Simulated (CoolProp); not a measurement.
A single-stage vapour-compression cycle with the fluid: evaporating at 249.15 K (dew point), condensing at 312.15 K (bubble point), superheat 5 K, subcooling 0 K, compressor efficiency 0.9, no pressure losses. The same conditions are run with several fluids, on thermodynamics alone (safety and materials aside).

Model: reference Helmholtz-energy equation of state of each fluid (R1234yf: Lemmon 2022; R407C: Lemmon 2003; cis-2-butene: Lemmon 2005; R1132(E): Akasaka 2024; R124: de Vries 1995; R152A: Outcalt 1996), in CoolProp. Blends and air are pseudo-pure fits.

Task: Rank R1234yf, R407C, cis-2-butene, R1132(E), R124, R152A by cooling COP, highest first.

Result: cis-2-butene (2.83), R152A (2.71), R124 (2.59), R1132(E) (2.42), R1234yf (2.37), R407C (2.23)

| fluid | pressure ratio | discharge temperature (K) | refrigerating effect (kJ/kg) | volumetric capacity (kJ/m³) |
|---|---|---|---|---|
| R1234yf | 7.76 | 317.5 | 98.0 | 713 |
| R407C | 9.42 | 350.1 | 142 | 1110 |
| cis-2-butene | 10.7 | 336.9 | 309 | 256 |
| R1132(E) | 6.56 | 349.5 | 170 | 1990 |
| R124 | 9.71 | 321.5 | 105 | 416 |
| R152A | 8.73 | 347.8 | 225 | 744 |
